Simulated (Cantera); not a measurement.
A perfectly stirred reactor is fed with 0.337 % C₂H₄, 0.456 % O₂, 99.2 % N₂, equivalence ratio 2.2, at 1.30 bar; it is held at 1298 K, and followed from long to short residence time.

Detailed kinetics in Cantera: GRI-Mech 3.0 (53 species, 325 reactions). GRI-Mech 3.0 was tuned for natural gas; its chemistry of ethylene as a main component is partial and can be far from experiment.

One state of this run: x C₂H₄ = 0.000366; x O₂ = 0.000722; x O = 1.91e-7; x NO₂ = 6.93e-11; x H₂O = 0.00269; x CH₂ = 1.53e-7. x: mole fraction; the columns are a selection and need not sum to one.

Which value of τ (s) does it belong to?
(A) 0.00034
(B) 0.015
(C) 0.18
(D) 0.052

D, 0.052
